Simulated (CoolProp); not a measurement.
A single-stage vapour-compression cycle with R1123: evaporating at 217.15 K (dew point), condensing at 256.15 K (bubble point), superheat 8 K, subcooling 8 K, compressor efficiency 0.65, no pressure losses. Each further row changes one setting.

Model: reference Helmholtz-energy equation of state, Akasaka 2020, in CoolProp.

```tsv
case	cooling COP	pressure ratio	discharge temperature (K)	refrigerating effect (kJ/kg)	volumetric capacity (kJ/m³)
as stated	3.19	4.83	305.2	186	1120
evaporating temperature 222.15 K	3.83	3.81	298.6	189	1420
condensing temperature 251.15 K	3.75	4.07	296.3	193	1160
subcooling 13 K	3.31	4.83	305.2	193	1160
superheat 18 K	3.16	4.83	316.4	194	1110
compressor efficiency 0.55	2.70	4.83	316.8	186	1120
```
